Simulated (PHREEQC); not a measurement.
Part of a PHREEQC output (ion-association model, wateq4f.dat) (species under 1e-09 mol/kgw left out):

```
Initial solution 1.

-----------------------------Solution composition------------------------------

	Elements           Molality       Moles

	Cl                2.000e-03   2.000e-03
	K                 5.600e-04   5.600e-04
	N(-3)             2.000e-03   2.000e-03
	P                 2.800e-04   2.800e-04

----------------------------Description of solution----------------------------

                                       pH  =   7.451      Charge balance
                                       pe  =   4.000
                        Activity of water  =   1.000
                 Ionic strength (mol/kgw)  =   2.669e-03
                       Mass of water (kg)  =   1.000e+00
                 Total alkalinity (eq/kg)  =   2.800e-04
                       Temperature (°C)  =  41.00
                  Electrical balance (eq)  =  -5.080e-12
 Percent error, 100*(Cat-|An|)/(Cat+|An|)  =  -0.00
                               Iterations  =   5
                                  Total H  = 1.110207e+02
                                  Total O  = 5.550734e+01

----------------------------Distribution of species----------------------------

                                               Log       Log       Log    mole V
   Species          Molality    Activity  Molality  Activity     Gamma  cm³/mol

   OH-             9.144e-07   8.620e-07    -6.039    -6.064    -0.026     (0)
   H+              3.740e-08   3.543e-08    -7.427    -7.451    -0.024      0.00
   H2O             5.551e+01   9.999e-01     1.744    -0.000     0.000     18.16
Cl            2.000e-03
   Cl-             2.000e-03   1.886e-03    -2.699    -2.725    -0.026     (0)
K             5.600e-04
   K+              5.598e-04   5.278e-04    -3.252    -3.278    -0.026     (0)
   KHPO4-          1.681e-07   1.588e-07    -6.774    -6.799    -0.025     (0)
N(-3)         2.000e-03
   NH4+            1.915e-03   1.807e-03    -2.718    -2.743    -0.025     (0)
   NH3             8.474e-05   8.474e-05    -4.072    -4.072     0.000     (0)
P             2.800e-04
   HPO4-2          1.942e-04   1.543e-04    -3.712    -3.812    -0.100     (0)
   H2PO4-          8.562e-05   8.086e-05    -4.067    -4.092    -0.025     (0)
   KHPO4-          1.681e-07   1.588e-07    -6.774    -6.799    -0.025     (0)
   PO4-3           4.463e-09   2.659e-09    -8.350    -8.575    -0.225     (0)

------------------------------Saturation indices-------------------------------

  Phase               SI** log IAP   log K(314 K,   1 atm)

  H2(g)           -22.90    -26.12   -3.22  H2
  H2O(g)           -1.12     -0.00    1.12  H2O
  NH3(g)           -5.54     -4.07    1.47  NH3
  O2(g)           -32.26    -35.25   -2.99  O2

**For a gas, SI = log10(fugacity). Fugacity = pressure * phi / 1 atm.
  For ideal gases, phi = 1.
```

### Question
What share of the P does its main species hold, and what mean charge does dissolved P carry?

### Answer
HPO4-2 holds 69 % of the P; over all its species the charge per P is -1.69.

Precipitation was switched off in this run. Complexes and solids missing from the database can't appear. H3PO4, which wateq4f.dat lacks, is added to it with the constant of phreeqc.dat. Constants without temperature data keep their 25 °C values here. Rows of some solids may be left out of the saturation table. The pe isn't typed and stays at its default of 4, so the indices of metals, sulfur and redox gases mean little. Solids whose constants lack an enthalpy keep their 25 °C log K in the table.
